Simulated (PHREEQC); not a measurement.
0.039 mol of Quartz (SiO2) reacts with 1 kg of water at 40 °C by the database's rate law, with 2 m² per mol, salt factor 1. O2 is buffered at 0.21 atm. The system is closed to CO2. Nothing may precipitate in this run.

Base run: PHREEQC, ion-association model, phreeqc.dat. Each further column changes one thing. The table gives dissolved Si (mol/kgw).

| time (s) | base | surface area ten times larger | temperature from 40 to 55 °C |
|---|---|---|---|
| 500000 | 4.51e-9 | 4.51e-8 | 2.19e-8 |
| 792000 | 7.14e-9 | 7.14e-8 | 3.47e-8 |
| 1260000 | 1.14e-8 | 1.14e-7 | 5.52e-8 |
| 1990000 | 1.79e-8 | 1.79e-7 | 8.71e-8 |
| 5000000 | 4.51e-8 | 4.50e-7 | 2.19e-7 |
| 7920000 | 7.14e-8 | 7.13e-7 | 3.46e-7 |
| 1.26e7 | 1.14e-7 | 1.13e-6 | 5.51e-7 |
| 1.99e7 | 1.79e-7 | 1.78e-6 | 8.70e-7 |
| 3.15e7 | 2.84e-7 | 2.82e-6 | 1.38e-6 |
| 5.00e7 | 4.50e-7 | 4.45e-6 | 2.18e-6 |
| 1.26e8 | 1.13e-6 | 1.10e-5 | 5.46e-6 |
| 1.99e8 | 1.78e-6 | 1.70e-5 | 8.57e-6 |
| 3.15e8 | 2.82e-6 | 2.62e-5 | 1.34e-5 |
| 5.00e8 | 4.45e-6 | 3.96e-5 | 2.10e-5 |

Away from 25 °C the constants follow the database's enthalpies or fits; those with neither stay at their 25 °C values.
